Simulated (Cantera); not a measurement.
Charge: 1 mol Si, 0.82 mol NH3, 45 mol N2, 0.45 mol O2, held at 1.33 mbar.

Cantera equilibrium calculation (NASA polynomials, part measured and part estimated; ideal gas, pure solids and liquids). Candidate condensed phases: H2O, Si, SiO2, Si2N2O, Si3N4; 35 gas species. Mutual solubility and eutectic melting of coexisting phases are not modelled. The tables hold silica as quartz up to 1696 K and as liquid above; real silica turns to tridymite and cristobalite and melts near 1996 K. Equilibrium is a limit: real reactors are often held back by kinetics, nucleation or transport.

Over these rows the condensed part is SiO2(β-quartz) + Si2N2O(s). Partial pressures as log10 of bar:

```
T (K)  1000/T (1/K)  log p SiO  log p N2  log p H2
-----  ------------  ---------  --------  --------
1375         0.7273      -6.28     -2.89     -4.45
1400         0.7143          ?     -2.89     -4.45
1425         0.7018      -5.61     -2.89     -4.45
1450         0.6897      -5.29     -2.89     -4.45
1475         0.6780      -4.99     -2.89     -4.46
1500         0.6667      -4.69     -2.89     -4.46
```

Fit log p(SiO) = a + b·(1000/T) to the five rows, give the apparent enthalpy, and predict the row at 1400 K.

Means: 1000/T = 0.6927, log p = -5.372. Sxy = -0.057176, Sxx = 0.0021811, so b = -26.21 and a = -5.372 − (-26.21)×0.6927 = 12.78.
Apparent enthalpy: −19.145 × (-26.21) = 502 kJ/mol. With the condensed phases at unit activity, 1/3 SiO2(β-quartz) + 1/3 Si2N2O(s) = SiO(g) + 1/3 N2(g) links this pressure to the main gases: over the six rows their terms move log p by +0.00 in all, so the slope is close to that reaction's ΔH°. The five rows lie within 0.01 of the line.
Prediction at 1400 K: 12.78 + (-26.21)×0.7143 = -5.94. The computed value is -5.94, 0.00 from the line.
